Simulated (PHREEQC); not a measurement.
PHREEQC input (ion-association model, wateq4f.dat):

```
SOLUTION 1
  temp 20
  units mol/kgw
  pH 7 charge
  S(-2) 0.0003
  F 0.6
  N(-3) 0.6
END
```

Output (species under 1e-12 mol/kgw left out):

```
Initial solution 1.

-----------------------------Solution composition------------------------------

	Elements           Molality       Moles

	F                 6.000e-01   6.000e-01
	N(-3)             6.000e-01   6.000e-01
	S(-2)             3.000e-04   3.000e-04

----------------------------Description of solution----------------------------

                                       pH  =   6.433      Charge balance
                                       pe  =   4.000
                        Activity of water  =   0.980
                 Ionic strength (mol/kgw)  =   5.995e-01
                       Mass of water (kg)  =   1.000e+00
                 Total alkalinity (eq/kg)  =   3.849e-17
                       Temperature (°C)  =  20.00
                  Electrical balance (eq)  =  -1.946e-17
 Percent error, 100*(Cat-|An|)/(Cat+|An|)  =  -0.00
                               Iterations  =   5
                                  Total H  = 1.134130e+02
                                  Total O  = 5.550622e+01

----------------------------Distribution of species----------------------------

                                               Log       Log       Log    mole V
   Species          Molality    Activity  Molality  Activity     Gamma  cm³/mol

   H+              4.852e-07   3.687e-07    -6.314    -6.433    -0.119      0.00
   OH-             2.908e-08   1.804e-08    -7.536    -7.744    -0.207     (0)
   H2O             5.551e+01   9.796e-01     1.744    -0.009     0.000     18.05
F             6.000e-01
   F-              5.990e-01   3.716e-01    -0.223    -0.430    -0.207     (0)
   HF2-            4.142e-04   2.569e-04    -3.383    -3.590    -0.207     (0)
   HF              1.637e-04   1.879e-04    -3.786    -3.726     0.060     (0)
   H2F2            9.581e-08   1.100e-07    -7.019    -6.959     0.060     (0)
N(-3)         6.000e-01
   NH4+            5.995e-01   4.447e-01    -0.222    -0.352    -0.130     (0)
   NH3             4.798e-04   4.798e-04    -3.319    -3.319     0.000     (0)
S(-2)         3.000e-04
   H2S             2.013e-04   2.311e-04    -3.696    -3.636     0.060     (0)
   HS-             9.874e-05   6.125e-05    -4.006    -4.213    -0.207     (0)
   S-2             6.944e-11   1.416e-11   -10.158   -10.849    -0.690     (0)

------------------------------Saturation indices-------------------------------

  Phase               SI** log IAP   log K(293 K,   1 atm)

  H2(g)           -20.87    -23.99   -3.13  H2
  H2O(g)           -1.65     -0.01    1.64  H2O
  H2S(g)           -2.70     -3.64   -0.94  H2S
  NH3(g)           -5.19     -3.32    1.87  NH3
  O2(g)           -43.20    -46.05   -2.85  O2
  Sulfur           12.28     -2.85  -15.12  S

**For a gas, SI = log10(fugacity). Fugacity = pressure * phi / 1 atm.
  For ideal gases, phi = 1.
```

This is a speciation only: nothing precipitates in the calculation. Species that the database lacks are ignored. The polysulfide entries of wateq4f.dat were taken out for this run. Rows of some solids may be left out of the saturation table. The pe isn't typed and stays at its default of 4, so the indices of metals, sulfur and redox gases mean little.
